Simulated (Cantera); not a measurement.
Standard-state values (1 bar) from the NASA 1993 polynomials, evaluated with Cantera. Values are per mole of reaction as written; species without (g) are pure solids or liquids, kept so even where they would boil at 1 bar.

1.333 Al + O₂(g) ⇌ 0.6667 Al₂O₃

```
T (K)  ΔH° (kJ)  ΔS° (J/K)  ΔG° (kJ)  log10 K  condensed phases
-----  --------  ---------  --------  -------  ----------------
550           …          …         …        …   Al(s), Al₂O₃(s)
650           …          …         …        …   Al(s), Al₂O₃(s)
750     -1116.0     -207.6    -960.3    66.88   Al(s), Al₂O₃(s)
850     -1115.5     -207.0    -939.6    57.74   Al(s), Al₂O₃(s)
950           …          …         …        …   Al(l), Al₂O₃(s)
1050    -1128.8     -221.3    -896.5    44.60   Al(l), Al₂O₃(s)
1150    -1128.2     -220.7    -874.4    39.71   Al(l), Al₂O₃(s)
1250          …          …         …        …   Al(l), Al₂O₃(s)
```

### Question
What belongs in the gaps?

### Answer

- 550, ΔH° (kJ): -1117.2
- 550, ΔS° (J/K): -209.4
- 550, ΔG° (kJ): -1002.0
- 550, log10 K: 95.16
- 650, ΔH° (kJ): -1116.6
- 650, ΔS° (J/K): -208.5
- 650, ΔG° (kJ): -981.1
- 650, log10 K: 78.84
- 950, ΔH° (kJ): -1129.4
- 950, ΔS° (J/K): -221.9
- 950, ΔG° (kJ): -918.6
- 950, log10 K: 50.51
- 1250, ΔH° (kJ): -1127.4
- 1250, ΔS° (J/K): -220.1
- 1250, ΔG° (kJ): -852.3
- 1250, log10 K: 35.62
